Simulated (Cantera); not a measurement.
Feed: 1 mol CH₄, 0.045 mol O₂, 17 mol N₂, equilibrated at 673 K and 15000 Pa.

These are equilibrium values from Cantera (NASA tables, ideal gas, pure condensed phases), not measurements of a reactor. Candidate condensed phases: C, C₆H₆, C₇H₈, C₈H₁₈, H₂O; 136 gas species. Rates play no part.

Base state: N₂ 0.906, H₂ 0.0760, CH₄ 0.0132, H₂O 0.00405, CO 0.000326, CO₂ 0.000213, NH₃ 4.03e-5 (mole fractions); condensed: C(graphite).

Task: What changes in the equilibrium state with this change: CH₄ replaced by C₂H₂?

Result: 
```
species             before     after
----------------  --------  --------
N₂                   0.906     0.948
H₂                  0.0760    0.0435
CH₄                 0.0132   0.00433
CO₂               0.000213  0.000494
NH₃                4.03e-5   1.78e-5
CO                0.000326  0.000498
H₂O                0.00405   0.00353
C(graphite), mol     0.742      1.90
```

Task: What changes in the equilibrium state with this change: temperature from 673 K to 2673 K?

Result: 
```
species            before    after
----------------  -------  -------
N₂                  0.906    0.859
H₂                 0.0760   0.0692
H                   <1e-9   0.0348
HCN                 <1e-9   0.0259
CH₄                0.0132  8.31e-8
H₂O               0.00405    <1e-9
HNC                 <1e-9  0.00365
C(graphite), mol    0.742    0.247
```
